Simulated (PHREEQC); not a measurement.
PHREEQC input (Pitzer model, pitzer.dat):

```
SOLUTION 1
  temp 25
  units mol/kgw
  pH 7 charge
  Cl 10.8
  Ca 4.2
  Mg 1.2
END
```

Output (species under 1e-10 mol/kgw left out):

```
Initial solution 1.

-----------------------------Solution composition------------------------------

	Elements           Molality       Moles

	Ca                4.200e+00   4.200e+00
	Cl                1.080e+01   1.080e+01
	Mg                1.200e+00   1.200e+00

----------------------------Description of solution----------------------------

                                       pH  =   3.331      Charge balance
                                       pe  =   4.000
    Specific Conductance (µS/cm,  25°C)  = 130644
                        Density (g/cm³)  =   1.34953
                               Volume (L)  =   1.17107
                        Activity of water  =   0.441
                 Ionic strength (mol/kgw)  =   1.620e+01
                       Mass of water (kg)  =   1.000e+00
                 Total alkalinity (eq/kg)  =   6.866e-14
                       Temperature (°C)  =  25.00
                  Electrical balance (eq)  =   1.815e-12
 Percent error, 100*(Cat-|An|)/(Cat+|An|)  =   0.00
                               Iterations  =  20
                         Gamma iterations  =   8
                      Osmotic coefficient  =   2.80309
                         Density of water  =   0.99704
                                  Total H  = 1.110124e+02
                                  Total O  = 5.550622e+01

----------------------------Distribution of species----------------------------

                                                    MacInnes  MacInnes
                                MacInnes       Log       Log       Log    mole V
   Species          Molality    Activity  Molality  Activity     Gamma  cm³/mol

   H+              3.528e-06   4.669e-04    -5.452    -3.331     2.122      0.00
   OH-             2.521e-08   9.567e-12    -7.599   -11.019    -3.421     17.32
   H2O             5.551e+01   4.413e-01     1.744    -0.355     0.000     18.07
Ca            4.200e+00
   Ca+2            4.200e+00   1.000e+03     0.623     3.442     2.819    -10.48
Cl            1.080e+01
   Cl-             1.080e+01   1.013e+01     1.033     1.006    -0.028     21.14
Mg            1.200e+00
   Mg+2            1.200e+00   1.000e+03     0.079     3.325     3.245    -13.46
   MgOH+           3.503e-06   3.099e-06    -5.456    -5.509    -0.053     (0)

------------------------------Saturation indices-------------------------------

  Phase               SI** log IAP   log K(298 K,   1 atm)

  Bischofite       -1.39      3.20    4.59  MgCl2:6H2O
  Brucite          -7.83    -18.71  -10.88  Mg(OH)2
  H2O(g)           -1.86     -0.36    1.50  H2O
  MgCl2_2H2O       -9.93      4.63   14.56  MgCl2:2H2O
  MgCl2_4H2O       -3.06      3.92    6.98  MgCl2:4H2O
  Portlandite     -13.41    -18.60   -5.19  Ca(OH)2

**For a gas, SI = log10(fugacity). Fugacity = pressure * phi / 1 atm.
  For ideal gases, phi = 1.
```

Precipitation was switched off in this run. Species that the database lacks are ignored. Rows of some solids may be left out of the saturation table. The pe isn't typed and stays at its default of 4, so the indices of metals, sulfur and redox gases mean little.
